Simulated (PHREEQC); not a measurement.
Dissolve 29 mmol/kgw HF, 23 mmol/kgw (CH3)4NF and 5.7 mmol/kgw H3PO4 at 25 °C. Closed to the air; pH follows from the charge balance.

The numbers come from PHREEQC with the ion-association model, phreeqc.dat.

Each row changes one thing in this solution. This is a speciation only: nothing precipitates in the calculation.

| case | pH | ionic strength (mol/kgw) | HF (mol/kgw) | F- (mol/kgw) | H2PO4- (mol/kgw) | HF2- (mol/kgw) |
|---|---|---|---|---|---|---|
| as made | 2.87 | 0.0245 | 0.0303 | 0.0176 | 0.00487 | 0.00205 |
| (CH3)4NF left out | 2.22 | 0.00650 | 0.0253 | 0.00306 | 0.00314 | 0.000298 |
| diluted 5-fold with water | 3.03 | 0.00559 | 0.00572 | 0.00448 | 0.00101 | 9.84e-5 |
| HF left out | 3.65 | 0.0232 | 0.00496 | 0.0174 | 0.00554 | 0.000331 |
| HF replaced by KHF2 at the same molality | 3.25 | 0.0527 | 0.0289 | 0.0426 | 0.00534 | 0.00473 |
| temperature from 25 to 65 °C | 3.16 | 0.0238 | [?] | 0.0165 | [?] | 0.00225 |
| H3PO4 from 0.0057 to 0.0114 mol/kgw | 2.72 | 0.0252 | 0.0342 | 0.0141 | 0.00919 | 0.00185 |
| H3PO4 from 0.0057 to 0.00627 mol/kgw | 2.85 | 0.0246 | 0.0307 | 0.0172 | 0.00533 | [?] |

**Question.** Fill in the missing entries.

**Answer.** 
- temperature from 25 to 65 °C, HF (mol/kgw): 0.0310
- temperature from 25 to 65 °C, H2PO4- (mol/kgw): 0.00504
- H3PO4 from 0.0057 to 0.00627 mol/kgw, HF2- (mol/kgw): 0.00203

(CH3)4N+ isn't in the database: it is added as a free cation with an ion size of 4 Å. Away from 25 °C the constants follow the database's enthalpies or fits; those with neither stay at their 25 °C values.
